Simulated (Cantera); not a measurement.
Standard-state values (1 bar) from the NASA 1993 polynomials, evaluated with Cantera. Values are per mole of reaction as written; species without (g) are pure solids or liquids, kept so even where they would boil at 1 bar.

2 NF₃(g) + 2 B ⇌ 3 F₂(g) + 2 BN

```
T (K)    ΔH° (kJ)   ΔS° (J/K)    ΔG° (kJ)     log10 K
-----  ----------  ----------  ----------  ----------
873        -243.1        97.2      -328.0       19.62
973        -244.3        95.9      -337.6       18.12
1073       -245.3        94.9      -347.2       16.90
1173   (withheld)  (withheld)  (withheld)  (withheld)
1273       -247.4        93.2      -366.0       15.02
1373       -248.4        92.4      -375.2       14.28
1473   (withheld)  (withheld)  (withheld)  (withheld)
1573       -250.6        90.9      -393.6       13.07
1673       -251.8        90.2      -402.6       12.57
```

Q: Fill in the missing entries.

A: 
- 1173, ΔH° (kJ): -246.3
- 1173, ΔS° (J/K): 94.0
- 1173, ΔG° (kJ): -356.6
- 1173, log10 K: 15.88
- 1473, ΔH° (kJ): -249.5
- 1473, ΔS° (J/K): 91.6
- 1473, ΔG° (kJ): -384.4
- 1473, log10 K: 13.63
